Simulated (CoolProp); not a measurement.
A single-stage vapour-compression cycle with diethyl ether: evaporating at 326.15 K (dew point), condensing at 377.15 K (bubble point), superheat 10 K, subcooling 5 K, compressor efficiency 0.85, no pressure losses. Each further row changes one setting.

The numbers come from the reference Helmholtz-energy equation of state, Thol 2014 in CoolProp.

```csv
case,cooling COP,pressure ratio,discharge temperature (K),refrigerating effect (kJ/kg),volumetric capacity (kJ/m³)
as stated,4.36,3.82,377.1,243,1290
evaporating temperature 331.15 K,5.05,3.28,377.5,251,1530
condensing temperature 372.15 K,5.01,?,?,256,1360
subcooling 10 K,4.60,3.82,377.1,256,1360
superheat 20 K,4.50,3.82,?,261,1330
compressor efficiency 0.75,3.85,3.82,380.1,243,1290
```

Fill in the missing entries.


- condensing temperature 372.15 K, pressure ratio: 3.41
- condensing temperature 372.15 K, discharge temperature (K): 372.9
- superheat 20 K, discharge temperature (K): 386.4

The compression ends wet for: as stated; subcooling 10 K.
